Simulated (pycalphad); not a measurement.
All values are pycalphad results on the COST 507 light-alloy database (1999) (1 atm), not direct measurements. The database dates from 1999; later assessments differ in places, in temperatures and in the compounds included. Kinetics are ignored, which matters at the lower temperatures.

**Zr-70.6Si (at.%): equilibrium cooling sequence**

```tsv
T (K)	phases above	phases below
2254.4	LIQUID	LIQUID + SIZR
1900.3	LIQUID + SIZR	LIQUID + SI2ZR
1634.6	LIQUID + SI2ZR	DIAMOND_A4 + SI2ZR
```

Changes were sought between steps of 100 K, so a narrower field can be missed.

Database names, with the compositions (at.%) that they take in these runs: SIZR: Zr 50 Si 50; SI2ZR: Si 67 Zr 33. DIAMOND_A4 is diamond (Si).
